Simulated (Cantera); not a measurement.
Feed: 1 mol CHF₃, equilibrated at 2450 °C and 0.590 bar.

Method: chemical equilibrium by Gibbs-energy minimisation in Cantera with the NASA 1993 tables (ideal gas, pure condensed phases). Candidate condensed phases: C, C₆H₆, C₇H₈, C₈H₁₈; 95 gas species. The tables' values for C₂F₄ are old estimates; treat these amounts as uncertain. Gases not in the tables: C₂F₆ and larger saturated fluorocarbons. The numbers say what is thermodynamically allowed, not how fast it happens.

Base state: HF 0.500, CF₂ 0.282, F 0.133, CF₄ 0.0625, CF₃ 0.0147, CF 0.00812, H 8.70e-5, C₂F₂ 6.66e-5 (mole fractions); condensed: C(graphite).

Problem. What changes in the equilibrium state with this change: temperature from 2450 °C to 1827 °C?

Solution. 
| species | before | after |
|---|---|---|
| HF | 0.500 | 0.659 |
| CF₄ | 0.0625 | 0.318 |
| CF₂ | 0.282 | 0.0180 |
| F | 0.133 | 0.00312 |
| CF₃ | 0.0147 | 0.00267 |
| C₃ | 2.02e-5 | <1e-9 |
| CF | 0.00812 | 2.32e-5 |
| C₂F₂ | 6.66e-5 | 2.66e-7 |
| H | 8.70e-5 | 2.10e-6 |
| C(graphite), mol | 0.264 | 0.486 |

Problem. What changes in the equilibrium state with this change: temperature from 2450 °C to 3000 °C?

Solution. 
```csv
species,before,after
F,0.133,0.382
HF,0.500,0.379
CF₂,0.282,0.151
CF₄,0.0625,0.000341
CF₃,0.0147,0.00151
CF,0.00812,0.0740
C₅,1.47e-7,0.000294
C₄,2.87e-8,5.23e-5
C₂,1.94e-6,0.000809
C₃,2.02e-5,0.00754
C₂H,2.46e-7,6.00e-5
"C(graphite), mol",0.264,0.333
```
